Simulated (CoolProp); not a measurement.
A single-stage vapour-compression cycle with the fluid: evaporating at 248.15 K (dew point), condensing at 272.15 K (bubble point), superheat 5 K, subcooling 0 K, compressor efficiency 0.8, no pressure losses. The same conditions are run with several fluids, on thermodynamics alone (safety and materials aside).

The numbers come from the reference Helmholtz-energy equation of state of each fluid (C3F8 (R218): Lemmon 2006; R134a: Tillner-Roth 1994; R124: de Vries 1995; hydrogen sulfide: Lemmon 2006; nitrous oxide: Lemmon 2006; R1234ze(E): Thol 2016) in CoolProp.

```
fluid             cooling COP  pressure ratio  discharge temperature (K)  refrigerating effect (kJ/kg)  volumetric capacity (kJ/m³)
----------------  -----------  --------------  -------------------------  ----------------------------  ---------------------------
C3F8 (R218)              7.02            2.39                        [?]                          79.6                          [?]
R134a                    7.51             [?]                      288.6                           189                         1020
R124                      [?]            2.77                      284.4                           150                          [?]
hydrogen sulfide         7.33            2.19                      319.2                           457                         3610
nitrous oxide            6.67            1.97                        [?]                           243                         9350
R1234ze(E)               7.51            2.70                        [?]                           172                          [?]
```

### Question
What belongs in the gaps?

### Answer

- C3F8 (R218), discharge temperature (K): 272.9
- C3F8 (R218), volumetric capacity (kJ/m³): 1280
- R134a, pressure ratio: 2.65
- R124, cooling COP: 7.55
- R124, volumetric capacity (kJ/m³): 566
- nitrous oxide, discharge temperature (K): 304.4
- R1234ze(E), discharge temperature (K): 283.6
- R1234ze(E), volumetric capacity (kJ/m³): 745
